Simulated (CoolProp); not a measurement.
The fluid at 298.15 K and 0.994 MPa flows at 1.7 m/s in a round tube of 2 mm bore and 45 µm roughness, fully developed (64/Re and Nu = 3.66 if laminar; Colebrook and Gnielinski if turbulent). The same conditions are run with several fluids, on thermodynamics alone (safety and materials aside).

Computed with CoolProp (reference Helmholtz-energy equation of state of each fluid (n-pentane: Thol 2019; R1234ze(E): Thol 2016; n-octane: Beckmüller 2019; R227EA: Lemmon 2016)).

| fluid | Reynolds number | Darcy friction factor | pressure drop (Pa/m) | heat-transfer coefficient (W/(m² K)) | mass flow (kg/h) |
|---|---|---|---|---|---|
| n-pentane | [?] | 0.0539 | 24200 | 6100 | 12.0 |
| R1234ze(E) | 20900 | [?] | 44300 | 7290 | 22.4 |
| n-octane | 4600 | 0.0579 | [?] | 3220 | 13.4 |
| R227EA | 19500 | 0.0527 | 53000 | 6030 | 26.8 |

**Question.** Fill in the missing entries.

**Answer.** 
- n-pentane, Reynolds number: 11600
- R1234ze(E), Darcy friction factor: 0.0526
- n-octane, pressure drop (Pa/m): 29200

Transport values come from each fluid's own correlations; those of n-pentane, R1234ze(E), R227EA are estimates that may be off by 10 % or more.
